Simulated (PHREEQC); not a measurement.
Part of a PHREEQC output (ion-association model, phreeqc.dat) (species under 1e-09 mol/kgw left out):

```
Initial solution 1.

-----------------------------Solution composition------------------------------

	Elements           Molality       Moles

	Al                7.524e-03   7.524e-03
	Ca                1.070e-02   1.070e-02
	Cl                6.205e-02   6.205e-02
	K                 3.325e-03   3.325e-03
	Mg                5.059e-02   5.059e-02
	Mn(2)             2.658e-03   2.658e-03
	Na                3.784e-02   3.784e-02
	S(6)              6.371e-02   6.371e-02
	Sr                5.067e-04   5.067e-04
	Zn                5.186e-04   5.186e-04

----------------------------Description of solution----------------------------

                                       pH  =   3.480
                                       pe  =  10.600
    Specific Conductance (µS/cm,  25°C)  = 11213
                        Density (g/cm³)  =   1.00744
                               Volume (L)  =   1.00394
                        Activity of water  =   0.997
                 Ionic strength (mol/kgw)  =   1.986e-01
                       Mass of water (kg)  =   1.000e+00
                 Total alkalinity (eq/kg)  =  -7.799e-04
                       Temperature (°C)  =  25.00
                  Electrical balance (eq)  =   5.007e-03
 Percent error, 100*(Cat-|An|)/(Cat+|An|)  =   1.98
                               Iterations  =  10
                                  Total H  = 1.110132e+02
                                  Total O  = 5.576106e+01

----------------------------Distribution of species----------------------------

                                               Log       Log       Log    mole V
   Species          Molality    Activity  Molality  Activity     Gamma  cm³/mol

   H+              4.150e-04   3.311e-04    -3.382    -3.480    -0.098      0.00
   H2O             5.551e+01   9.965e-01     1.744    -0.002     0.000     18.07
Al            7.524e-03
   AlSO4+          5.088e-03   3.711e-03    -2.293    -2.431    -0.137     (0)
   Al(SO4)2-       1.372e-03   1.001e-03    -2.863    -3.000    -0.137     (0)
   Al+3            1.050e-03   1.376e-04    -2.979    -3.861    -0.883    -40.82
   AlOH+2          1.324e-05   4.114e-06    -4.878    -5.386    -0.508    -26.93
   AlHSO4+2        3.504e-07   1.090e-07    -6.455    -6.963    -0.507     (0)
   Al(OH)2+        1.300e-07   9.703e-08    -6.886    -7.013    -0.127     (0)
Ca            1.070e-02
   Ca+2            7.292e-03   2.348e-03    -2.137    -2.629    -0.492    -17.21
   CaSO4           3.401e-03   3.560e-03    -2.468    -2.448     0.020      7.50
   CaHSO4+         1.038e-05   7.750e-06    -4.984    -5.111    -0.127     (0)
Cl            6.205e-02
   Cl-             6.190e-02   4.432e-02    -1.208    -1.353    -0.145     18.46
   MnCl+           1.368e-04   1.011e-04    -3.864    -3.995    -0.131     -2.88
   ZnCl+           1.465e-05   1.053e-05    -4.834    -4.978    -0.143    -14.37
   MnCl2           1.869e-06   1.957e-06    -5.728    -5.708     0.020     85.89
   ZnCl2           4.668e-07   4.886e-07    -6.331    -6.311     0.020    102.03
   ZnCl3-          3.380e-08   2.430e-08    -7.471    -7.614    -0.143     15.84
   MnCl3-          3.232e-08   2.389e-08    -7.491    -7.622    -0.131     44.24
   ZnCl4-2         1.808e-09   5.398e-10    -8.743    -9.268    -0.525    147.37
K             3.325e-03
   K+              3.145e-03   2.240e-03    -2.502    -2.650    -0.147      9.34
   KSO4-           1.798e-04   1.342e-04    -3.745    -3.872    -0.127     34.50
Mg            5.059e-02
   Mg+2            3.055e-02   1.050e-02    -1.515    -1.979    -0.464    -20.92
   MgSO4           2.004e-02   2.098e-02    -1.698    -1.678     0.020      5.84
Mn(2)         2.658e-03
   Mn+2            1.707e-03   5.602e-04    -2.768    -3.252    -0.484    -17.55
   MnSO4           8.115e-04   8.494e-04    -3.091    -3.071     0.020     22.54
   MnCl+           1.368e-04   1.011e-04    -3.864    -3.995    -0.131     -2.88
   MnCl2           1.869e-06   1.957e-06    -5.728    -5.708     0.020     85.89
   MnCl3-          3.232e-08   2.389e-08    -7.491    -7.622    -0.131     44.24
Na            3.784e-02
   Na+             3.629e-02   2.715e-02    -1.440    -1.566    -0.126     -0.93
   NaSO4-          1.554e-03   1.160e-03    -2.808    -2.935    -0.127     17.54
S(6)          6.371e-02
   SO4-2           2.909e-02   8.527e-03    -1.536    -2.069    -0.533     16.08
   MgSO4           2.004e-02   2.098e-02    -1.698    -1.678     0.020      5.84
   AlSO4+          5.088e-03   3.711e-03    -2.293    -2.431    -0.137     (0)
   CaSO4           3.401e-03   3.560e-03    -2.468    -2.448     0.020      7.50
   NaSO4-          1.554e-03   1.160e-03    -2.808    -2.935    -0.127     17.54
   Al(SO4)2-       1.372e-03   1.001e-03    -2.863    -3.000    -0.137     (0)
   MnSO4           8.115e-04   8.494e-04    -3.091    -3.071     0.020     22.54
   HSO4-           3.676e-04   2.745e-04    -3.435    -3.561    -0.127     40.65
   KSO4-           1.798e-04   1.342e-04    -3.745    -3.872    -0.127     34.50
   SrSO4           1.721e-04   1.802e-04    -3.764    -3.744     0.020     24.24
   ZnSO4           1.685e-04   1.764e-04    -3.773    -3.753     0.020     21.71
   Zn(SO4)2-2      3.933e-05   1.223e-05    -4.405    -4.913    -0.507    -10.10
   CaHSO4+         1.038e-05   7.750e-06    -4.984    -5.111    -0.127     (0)
   AlHSO4+2        3.504e-07   1.090e-07    -6.455    -6.963    -0.507     (0)
Sr            5.067e-04
   Sr+2            3.346e-04   1.084e-04    -3.475    -3.965    -0.490    -16.95
   SrSO4           1.721e-04   1.802e-04    -3.764    -3.744     0.020     24.24
Zn            5.186e-04
   Zn+2            2.956e-04   8.825e-05    -3.529    -4.054    -0.525    -24.49
   ZnSO4           1.685e-04   1.764e-04    -3.773    -3.753     0.020     21.71
   Zn(SO4)2-2      3.933e-05   1.223e-05    -4.405    -4.913    -0.507    -10.10
   ZnCl+           1.465e-05   1.053e-05    -4.834    -4.978    -0.143    -14.37
   ZnCl2           4.668e-07   4.886e-07    -6.331    -6.311     0.020    102.03
   ZnCl3-          3.380e-08   2.430e-08    -7.471    -7.614    -0.143     15.84
   ZnCl4-2         1.808e-09   5.398e-10    -8.743    -9.268    -0.525    147.37

------------------------------Saturation indices-------------------------------

  Phase               SI** log IAP   log K(298 K,   1 atm)

  Al(OH)3(a)       -4.23      6.57   10.80  Al(OH)3
  Alunite           3.90      2.50   -1.40  KAl3(SO4)2(OH)6
  Celestite         0.62     -6.03   -6.66  SrSO4
  Gibbsite         -1.54      6.57    8.11  Al(OH)3
  Gypsum           -0.12     -4.70   -4.58  CaSO4:2H2O
  H2(g)           -28.21    -31.31   -3.10  H2
  H2O(g)           -1.50     -0.00    1.50  H2O
  Halite           -4.49     -2.92    1.57  NaCl
  Hausmannite     -21.75     39.28   61.03  Mn3O4
  Manganite        -7.55     17.79   25.34  MnOOH
  O2(g)           -26.87    -29.76   -2.89  O2
  Pyrochroite     -11.49      3.71   15.20  Mn(OH)2
  Pyrolusite       -9.52     31.86   41.38  MnO2:H2O
  Sylvite          -4.90     -4.00    0.90  KCl
  Zn(OH)2(e)       -8.60      2.90   11.50  Zn(OH)2

**For a gas, SI = log10(fugacity). Fugacity = pressure * phi / 1 atm.
  For ideal gases, phi = 1.
```

Problem. What share of the Ca does its main species hold, and what mean charge does dissolved Ca carry?

Solution. Ca+2 holds 68 % of the Ca; over all its species the charge per Ca is 1.36.

This is a speciation only: nothing precipitates in the calculation. The solution is supersaturated, for example in Celestite, so a real one may precipitate; this is no full list. Rows of some solids may be left out of the saturation table. The printed conductance leaves out ions that have no diffusion coefficient in the database.
